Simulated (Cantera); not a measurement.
Reactions in the system H-Hg-N-O

Source: NASA polynomial tables (part measured, part estimated), evaluated in Cantera. Values are per mole of reaction as written; species without (g) are pure solids or liquids, kept so even where they would boil at 1 bar.

Hg(g) + N2O(g) + 6 H(g) → 2 NH3(g) + HgO

| T (K) | ΔH° (kJ) | ΔS° (J/K) | ΔG° (kJ) | log10 K |
|---|---|---|---|---|
| 475 | -1644.8 | -657.2 | -1332.7 | 146.55 |
| 525 | -1647.7 | -662.8 | -1299.7 | 129.31 |
| 575 | -1650.3 | -667.6 | -1266.4 | 115.04 |
| 625 | -1652.7 | -671.7 | -1232.9 | 103.04 |
| 675 | -1655.0 | -675.3 | -1199.2 | 92.80 |
| 725 | -1657.2 | -678.4 | -1165.4 | 83.96 |
| 775 | -1659.2 | -681.1 | -1131.4 | 76.26 |
| 825 | -1661.2 | -683.5 | -1097.3 | 69.47 |
| 875 | -1662.9 | -685.6 | -1063.1 | 63.46 |
| 925 | -1664.6 | -687.4 | -1028.7 | 58.09 |
